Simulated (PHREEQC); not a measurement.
Predominance of Mn at 25 °C: total Mn 7e-06 mol/kgw, in an inert sodium salt; pH is set by adding NaOH or an inert acid, and the ionic strength runs from 0.010 to 0.41 mol/kgw over the map. No CO2 enters from the air. The second axis is log10 of total C(4) in mol/kgw; Mn is present as Mn(2), closed to oxygen. Only these solids could form: Rhodochrosite, Pyrochroite.  Each point names the form that holds most of the Mn.

Model: ion-association model, wateq4f.dat, run in PHREEQC.

Problem. At log total C(4) = -2.33, how does the predominant form change with pH (grid from 2 to 12, step 0.62)?

Solution. Mn+2 at pH 2 to 7; Rhodochrosite (solid) at pH 7.62 to 11.38; Pyrochroite (solid) at pH 12.

Problem. At log total C(4) = -1.67, how does the predominant form change with pH (grid from 2 to 12, step 0.62)?

Solution. Mn+2 at pH 2 to 7; Rhodochrosite (solid) at pH 7.62 to 11.38; Pyrochroite (solid) at pH 12.

Phases and species missing from the database can't appear, and slow reactions may keep a real system off this map.
